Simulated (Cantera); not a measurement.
A perfectly stirred reactor is fed with C₂H₆ : O₂ : N₂ = 1 : 3.5 : 13.2 (molar parts), at 2.80 bar; it is adiabatic with a 700 K inlet, and is followed from long to short residence time, starting on the burning branch (τ in s: 0.027, 0.014, 0.0076, 0.004, 0.0021, 0.0011, 0.00059, 0.00031, 0.00016, 8.6e-05, 4.5e-05, 2.4e-05, 1.3e-05).

Model: GRI-Mech 3.0 (53 species, 325 reactions), integrated in Cantera.

One state of this run: T (K) = 2441; x C₂H₆ = 9.61e-7; x O₂ = 0.0116; x O = 0.00113; x HCN = 1.14e-6; x C₂H = 3.97e-8; x CO₂ = 0.0858. x: mole fraction; the columns are a selection and need not sum to one.

**Question.** Which value of τ (s) does it belong to?
(A) 0.014
(B) 0.0040
(C) 0.0011
(D) 0.00031

**Answer.** B, 0.0040
